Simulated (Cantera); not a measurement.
What does this Cantera script print?

```python
import numpy as np
import cantera as ct

gas = ct.Solution("gri30.yaml")
gas.TPX = 750, 44000, {'C2H6': 1, 'O2': 2.92, 'N2': 28.6}
inlet = ct.Reservoir(gas, clone=True)
gas.equilibrate("HP")  # start burning
reactor = ct.IdealGasConstPressureReactor(gas, energy="on", clone=False)
exhaust = ct.Reservoir(gas, clone=True)
tau = [0.14, 0.073, 0.038, 0.02, 0.01, 0.0053, 0.0027, 0.0014, 0.00073, 0.00038, 0.00019, 0.0001, 5.2e-05][0]
for a, b in ((inlet, reactor), (reactor, exhaust)):
    ct.MassFlowController(a, b, mdot=lambda t: reactor.mass / tau)
net = ct.ReactorNet([reactor])
show = ['C2H6', 'O2', 'CO2', 'OH', 'H']

rows = []
print(f"{'tau/s':>10s}{'T/K':>9s}" + "".join(f"{s:>11s}" for s in show))
for tau in [0.14, 0.073, 0.038, 0.02, 0.01, 0.0053, 0.0027, 0.0014, 0.00073, 0.00038, 0.00019, 0.0001, 5.2e-05]:
    net.initial_time = 0.0
    net.advance(30 * tau)
    before = gas.X
    net.advance(40 * tau)
    drift = np.max(np.abs(gas.X - before) / (gas.X + 1e-9))
    rows.append([gas.T, *gas[show].X, drift])
    print(f"{tau:10.3e}{gas.T:9.1f}" + "".join(f"{x:11.3e}" for x in gas[show].X))
```

It prints:

```
     tau/s      T/K       C2H6         O2        CO2         OH          H
 1.400e-01   1673.3  1.885e-06  2.333e-04  3.781e-02  4.424e-04  1.550e-03
 7.300e-02   1668.7  3.042e-06  3.549e-04  3.768e-02  5.269e-04  1.867e-03
 3.800e-02   1663.1  5.027e-06  5.381e-04  3.745e-02  6.121e-04  2.198e-03
 2.000e-02   1656.1  8.457e-06  8.147e-04  3.705e-02  6.907e-04  2.511e-03
 1.000e-02   1646.2  1.537e-05  1.304e-03  3.627e-02  7.614e-04  2.801e-03
 5.300e-03   1632.9  2.780e-05  2.093e-03  3.495e-02  8.011e-04  2.969e-03
 2.700e-03   1608.6  5.742e-05  3.773e-03  3.214e-02  7.799e-04  2.906e-03
 1.400e-03    750.0  3.075e-02  8.979e-02 -1.054e-16  1.049e-19  5.065e-20
 7.300e-04    750.0  3.075e-02  8.979e-02  1.255e-20  5.883e-20  3.680e-20
 3.800e-04    750.0  3.075e-02  8.979e-02  1.143e-22  3.204e-20  2.855e-20
 1.900e-04    750.0  3.075e-02  8.979e-02 -8.631e-27  1.628e-20  2.334e-20
 1.000e-04    750.0  3.075e-02  8.979e-02 -3.779e-30  8.643e-21  2.015e-20
 5.200e-05    750.0  3.075e-02  8.979e-02  9.139e-32  4.489e-21  1.736e-20
```

Detailed kinetics in Cantera: GRI-Mech 3.0 (53 species, 325 reactions).
